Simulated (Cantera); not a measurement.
Predominance diagram of Cr at 1175 K against the partial pressures of O₂ and N₂ (log10, bar). Standard-state values (1 bar) from the NASA 1993 polynomials, evaluated with Cantera. Candidates: Cr(s), CrN(s), Cr₂N(s), Cr₂O₃(s). Only these pure phases compete in this equilibrium. 

Task: Which phase is stable at these pairs, and which metal-bearing vapour leads over it? (-6.2, -21); (-2.5, -16.8); (-20, -12.6); (-6.2, -16.8); (-22.5, -12.6); (-20, -2.1); (-12.5, -8.4)

Result: 
```
log p(O₂)  log p(N₂)     phase  chief vapour  log p (bar)
---------  ---------  --------  ------------  -----------
-6.2             -21  Cr₂O₃(s)          CrO₃        -13.6
-2.5           -16.8  Cr₂O₃(s)          CrO₃        -10.8
-20            -12.6  Cr₂O₃(s)            Cr        -13.3
-6.2           -16.8  Cr₂O₃(s)          CrO₃        -13.6
-22.5          -12.6  Cr₂O₃(s)            Cr        -11.5
-20             -2.1  Cr₂O₃(s)            Cr        -13.3
-12.5           -8.4  Cr₂O₃(s)          CrO₂        -16.3
```
